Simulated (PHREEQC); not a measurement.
# Ultrapure water in contact with air or piping

Synthetic water in mg/kgw, 25 °C, pH 6.67, pe 12.7:

```csv
constituent,mg/kgw
Na,0.271
K,0.000318
Ca,0.179
Mg,0.0139
Cl,0.148
S(6) as SO4,0.153
Alkalinity as HCO3,0.883
Ba,0.0622
N(5) as NO3,0.0105
Si as SiO2,0.00444
Ni,0.000222
```

Cl is adjusted to close the charge balance.
Valence states are taken as typed.

Equilibrium calculation in PHREEQC: ion-association model, wateq4f.dat.

Each row changes one thing in this solution. This is a speciation only: nothing precipitates in the calculation.

```csv
case,CO2 (mol/kgw),CO3-2 (mol/kgw),MgSO4 (mol/kgw),MgHCO3+ (mol/kgw),NiCO3 (mol/kgw),H3SiO4- (mol/kgw),SI of Barite (BaSO4),SI of Quartz (SiO2)
as made,6.99e-6,3.27e-9,2.02e-10,9.54e-11,8.49e-11,5.13e-11,-2.19,-3.15
Si from 0.00444 to 0.0133 mg/kgw,6.99e-6,3.27e-9,2.02e-10,9.54e-11,8.49e-11,1.54e-10,-2.19,-2.67
pH from 6.67 to 7.17 at the same alkalinity,2.17e-6,1.02e-8,2.02e-10,9.36e-11,2.52e-10,1.62e-10,-2.19,-3.15
Mg from 0.0139 to 0.0278 mg/kgw,6.99e-6,3.27e-9,4.04e-10,1.91e-10,8.48e-11,5.13e-11,-2.20,-3.15
```
